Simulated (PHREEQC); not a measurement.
0.059 g of hydrous ferric oxide (600 m²/g; 0.2 weak and 0.005 strong sites per Fe, Dzombak-Morel constants, diffuse double layer) in 1 kg of water with 0.05 mol/kgw of an inert sodium salt and 0.00031 mol/kgw MgCl2, at 25 °C; the pH is set by adding NaOH or the inert anion's acid. O2 is buffered at 0.21 atm. The system is closed to CO2. Nothing may precipitate in this run.

The series has 17 steps of pH, from 4 to 12.

Equilibrium calculation in PHREEQC: ion-association model, wateq4f.dat.

At which pH does the surface charge pass through zero?

Near pH 11.8.

Along this series the solution becomes supersaturated in solids that the run did not let form, among them Brucite. Complexes and solids missing from the database can't appear.
